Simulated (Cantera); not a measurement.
Charge: 1 mol CF4, a varied amount of Si, 11 mol H2, at 10.0 mbar.

These are equilibrium values from Cantera (NASA tables, ideal gas, pure condensed phases), not measurements of a reactor. Candidate condensed phases: C, C6H6, C7H8, C8H18, Si, SiC; 113 gas species. The tables' values for SiF2, SiF3 are old estimates. Equilibrium is a limit: real reactors are often held back by kinetics, nucleation or transport.

Stable condensed phases, one row left out:

```
T in K \ n(Si) in mol
         0.015 0.026 0.044 0.075  0.13  0.22  0.38  0.65   1.1   1.9
   2698      A     A     A     A     A     A     A     A     A     B
   2498      A     A     A     A     A     A     A     A     A     A
   2098      A     A     A     A     A     A     A     A     A     C
   1898      A     A     A     A     A     A     A     A     C     C
   1698      A     A     A     A     A     A     A     A     C     C
   1498      A     A     A     A     A     A     A     A     C     C
   1298      A     A     A     A     A     A     A     A     C     C
   1098      A     A     A     A     A     A     A     A     C     C
```

A: C; B: gas only; C: C + SiC.

### Question
Give the row for 2298 K.

### Answer
0.015: C; 0.026: C; 0.044: C; 0.075: C; 0.13: C; 0.22: C; 0.38: C; 0.65: C; 1.1: C; 1.9: C + SiC.
